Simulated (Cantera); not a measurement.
A perfectly stirred reactor is fed with 3.30 % C2H4, 20.2 % O2, 75.9 % N2, 0.594 % CO2, equivalence ratio 0.49, at 1.01 bar; it is adiabatic with a 575 K inlet, and is followed from long to short residence time, starting on the burning branch (τ in s: 0.22, 0.075, 0.025, 0.0086, 0.0029, 0.00099, 0.00034, 0.00011, 3.9e-05).

Detailed kinetics in Cantera: GRI-Mech 3.0 (53 species, 325 reactions). GRI-Mech 3.0 was tuned for natural gas; its chemistry of ethylene as a main component is partial and can be far from experiment.

One state of this run: T (K) = 1782; x C2H4 = 5.38e-6; x O2 = 0.103; x H2O = 0.0652; x C2H6 = 3.21e-12; x H2O2 = 6.61e-8; x CH2CO = 3.44e-6; x NO = 2.81e-5. x: mole fraction; the columns are a selection and need not sum to one.

Task: Which value of τ (s) does it belong to?
(A) 0.22
(B) 0.025
(C) 0.075
(D) 3.9e-5

Result: C, 0.075
